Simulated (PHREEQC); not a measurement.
Solution (25 °C): 0.068 mol/kgw NH4HF2, 0.0002 mol/kgw (NH4)2SiF6, 0.00064 mol/kgw H3AsO4 and 6.5e-05 mol/kgw HCl. It is in equilibrium with CO2 at log p = -3.4 (atm). Otherwise closed; pH follows from the charge balance.

Model: ion-association model, wateq4f.dat, run in PHREEQC.

```tsv
quantity	before	after
pH	3.16	3.55
ionic strength (mol/kgw)	0.0694	0.000978
F- (mol/kgw)	0.0578	0.000969
HF (mol/kgw)	0.0461	0.000399
HF2- (mol/kgw)	0.0104	1.48e-6
H2F2 (mol/kgw)	0.00564	4.14e-7
SI of Quartz (SiO2)	-9.57	-1.72
```

Problem. What was changed between the two runs?
A) (NH4)2SiF6 replaced by Na2SiF6 at the same molality
B) diluted 100-fold with water
C) H3AsO4 from 0.00064 to 0.000704 mol/kgw
D) diluted 5-fold with water
E) H3AsO4 from 0.00064 to 0.00128 mol/kgw

Solution. B, diluted 100-fold with water

This is a speciation only: nothing precipitates in the calculation. wateq4f.dat counts part of the HF as a dimer, H2F2, which phreeqc.dat doesn't know; its constant is uncertain. SiF6-2 is the database's only silicon fluoride.
